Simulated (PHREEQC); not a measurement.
Part of a PHREEQC output (ion-association model, phreeqc.dat) (species under 1e-09 mol/kgw left out):

```
Initial solution 1.

-----------------------------Solution composition------------------------------

	Elements           Molality       Moles

	C(4)              1.700e-04   1.700e-04
	K                 3.400e-04   3.400e-04
	Na                1.300e-03   1.300e-03

----------------------------Description of solution----------------------------

                                       pH  =   9.793      Charge balance
                                       pe  =   4.000
    Specific Conductance (µS/cm,  76°C)  = 876
                        Density (g/cm³)  =   0.97431
                               Volume (L)  =   1.02644
                        Activity of water  =   1.000
                 Ionic strength (mol/kgw)  =   1.686e-03
                       Mass of water (kg)  =   1.000e+00
                 Total alkalinity (eq/kg)  =   1.640e-03
                       Total CO2 (mol/kg)  =   1.700e-04
                       Temperature (°C)  =  76.00
                  Electrical balance (eq)  =  -2.032e-16
 Percent error, 100*(Cat-|An|)/(Cat+|An|)  =  -0.00
                               Iterations  =   9
                                  Total H  = 1.110139e+02
                                  Total O  = 5.550813e+01

----------------------------Distribution of species----------------------------

                                               Log       Log       Log    mole V
   Species          Molality    Activity  Molality  Activity     Gamma  cm³/mol

   OH-             1.404e-03   1.334e-03    -2.853    -2.875    -0.022     -4.46
   H2O             5.551e+01   9.999e-01     1.744    -0.000     0.000     18.49
C(4)          1.700e-04
   HCO3-           1.039e-04   9.882e-05    -3.984    -4.005    -0.022     25.62
   CO3-2           5.611e-05   4.598e-05    -4.251    -4.337    -0.086     -8.40
   NaCO3-          9.938e-06   9.446e-06    -5.003    -5.025    -0.022     -0.75
   NaHCO3          5.326e-08   5.328e-08    -7.274    -7.273     0.000      1.80
   CO2             3.365e-08   3.366e-08    -7.473    -7.473     0.000     37.14
K             3.400e-04
   K+              3.400e-04   3.231e-04    -3.469    -3.491    -0.022      9.90
Na            1.300e-03
   Na+             1.290e-03   1.227e-03    -2.889    -2.911    -0.022      0.03
   NaCO3-          9.938e-06   9.446e-06    -5.003    -5.025    -0.022     -0.75
   NaHCO3          5.326e-08   5.328e-08    -7.274    -7.273     0.000      1.80

------------------------------Saturation indices-------------------------------

  Phase               SI** log IAP   log K(349 K,   1 atm)

  CO2(g)           -5.59     -7.47   -1.88  CO2
  H2(g)           -27.79    -30.92   -3.13  H2
  H2O(g)           -0.40     -0.00    0.40  H2O
  O2(g)           -13.38    -16.48   -3.10  O2

**For a gas, SI = log10(fugacity). Fugacity = pressure * phi / 1 atm.
  For ideal gases, phi = 1.
```

**Question.** What share of the C does its main species hold, and what mean charge does dissolved C carry?

**Answer.** HCO3- holds 61 % of the C; over all its species the charge per C is -1.33.

Precipitation was switched off in this run. Away from 25 °C the constants follow the database's enthalpies or fits; those with neither stay at their 25 °C values. Rows of some solids may be left out of the saturation table. The pe isn't typed and stays at its default of 4, so the indices of metals, sulfur and redox gases mean little. Solids whose constants lack an enthalpy keep their 25 °C log K in the table.
